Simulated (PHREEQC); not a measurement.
Predominance of Si at 25 °C: total Si 0.0001 mol/kgw, in an inert sodium salt; pH is set by adding NaOH or an inert acid, and the ionic strength runs from 0.010 to 0.45 mol/kgw over the map. No CO2 enters from the air. The second axis is log10 of total F in mol/kgw; Si is present as Si, under 0.21 atm of O2. The run lets Quartz precipitate or redissolve, and no other solid.  Each point names the form that holds most of the Si.

Computed with PHREEQC (ion-association model, wateq4f.dat).

```
log total F | pH from 4 to 13 in steps of 0.75
    -1 | DDDAAAAABBBBC
 -1.33 | DDAAAAAABBBBC
 -1.67 | DDAAAAAABBBBC
    -2 | DAAAAAAABBBBC
 -2.33 | AAAAAAAABBBBC
 -2.67 | AAAAAAAABBBBC
    -3 | AAAAAAAABBBBC
 -3.33 | AAAAAAAABBBBC
 -3.67 | AAAAAAAABBBBC
    -4 | AAAAAAAABBBBC
 -4.33 | AAAAAAAABBBBC
 -4.67 | AAAAAAAABBBBC
    -5 | AAAAAAAABBBBC
```

Key: A = H4SiO4 (aq), B = H3SiO4-, C = H2SiO4-2, D = SiF6-2.

Phases and species missing from the database can't appear, and slow reactions may keep a real system off this map. SiF6-2 is the database's only silicon fluoride.
